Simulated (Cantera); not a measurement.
Cantera run:

```python
import numpy as np
import cantera as ct

gas_names = """
    F FO FO2 F2 F2O FS2F,fluorodisu H HF HOF HO2 HSO3F H2 H2F2 H2O H2O2 H2S H2SO4 H3F3 H4F4 H5F5 H6F6
    H7F7 O OH O2 O3 S SF SF2 SF3 SF4 SF5 SF6 SH SO SOF2 SO2 SO2F2 SO3 S2 S2F2,thiothiony S2O S8
""".split()
cond_names = """
    H2O(s) H2O(L) H2SO4(L) S(cr1) S(cr2) S(L)
""".split()


# ... load() reads the species with a 1 bar reference pressure and builds the phases ...
atoms = {
    'HF': {'H': 1, 'F': 1},
    'SO2': {'S': 1, 'O': 2},
    'H2': {'H': 2},
}
top_T = {}  # K; cautious upper limits of use, not melting points


# ... equilibrate(T, P, feed) seeds the gas with the atoms and calls Mixture.equilibrate('TP', solver="vcs", rtol=1e-11, max_steps=5000) ...
results = []
feed = {'HF': 1, 'SO2': 0.012, 'H2': 0.81}  # mol
T = 2225  # K
for P in [10, 65, 420, 2700, 17000, 110000, 720000, 4700000, 30000000]:
    mix = equilibrate(T, P, feed)
    results.append((T, P, feed, dict(zip(mix.species_names, mix.species_moles))))

top = {s: max(r[3][s] / sum(r[3][g] for g in gas_names) for r in results) for s in gas_names}
cols = sorted((s for s in top if top[s] > 0.001), key=lambda s: -top[s])[:8]
seen = [c for c in cond_names if any(r[3].get(c, 0) > 1e-12 for r in results)]
print("log10 of partial pressures in bar; condensed amounts in mol")
print(f"{'P/Pa':>10s}" + "".join(f"{s[:9]:>10s}" for s in cols + seen))
for T, P, feed, n in results:
    ng = sum(n[g] for g in gas_names)
    print(f"{P:10.4g}" + "".join(f"{np.log10(max(n[s] / ng * P / 1e5, 1e-99)):10.3f}" for s in cols)
          + "".join(f"{n.get(c, 0):10.4g}" for c in seen))
```

Result:

```
log10 of partial pressures in bar; condensed amounts in mol
      P/Pa        HF        H2         H       H2O       H2S         S        SH        OH
        10    -4.333    -4.663    -4.520    -6.133    -9.551    -6.342    -7.703    -6.829
        65    -3.481    -3.671    -4.024    -5.164    -7.749    -5.532    -6.396    -6.357
       420    -2.651    -2.789    -3.583    -4.302    -6.159    -4.825    -5.248    -5.935
      2700    -1.834    -1.953    -3.165    -3.469    -4.762    -4.263    -4.268    -5.520
   1.7e+04    -1.031    -1.143    -2.760    -2.657    -3.529    -3.840    -3.441    -5.113
   1.1e+05    -0.218    -0.329    -2.353    -1.840    -2.411    -3.536    -2.730    -4.703
   7.2e+05     0.599     0.488    -1.945    -1.021    -1.425    -3.367    -2.153    -4.293
   4.7e+06     1.414     1.303    -1.537    -0.206    -0.543    -3.300    -1.678    -3.885
     3e+07     2.219     2.108    -1.134     0.600     0.285    -3.277    -1.252    -3.482
```

Method: chemical equilibrium by Gibbs-energy minimisation in Cantera with the NASA 1993 tables (ideal gas, pure condensed phases). The ideal-gas law is rough above about 30 bar.
